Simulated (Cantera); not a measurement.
A closed system holds: 1 mol (CH₃)₂SiCl₂, 0.49 mol C₂H₄, 120 mol H₂, 1.3 mol HCl.

Cantera equilibrium calculation (NASA polynomials, part measured and part estimated; ideal gas, pure solids and liquids). Candidate condensed phases: C, C₆H₆, C₇H₈, C₈H₁₈, Si, SiC; 109 gas species. The feed counts by its element totals alone. The tables' values for SiCl₃ are old estimates. Kinetics and transport are ignored.

Question: What condenses at these points (T in K, P in Pa): (1998, 6300); (1998, 400); (1973, 100); (2273, 100); (2148, 6300)?

Answer: 
| T (K) | P in Pa | condensed phases | Si condensed (%) |
|---|---|---|---|
| 1998 | 6300 | C + SiC | 98.1 |
| 1998 | 400 | C + SiC | 90.0 |
| 1973 | 100 | C + SiC | 76.0 |
| 2273 | 100 | C | 0.0 |
| 2148 | 6300 | C + SiC | 92.5 |
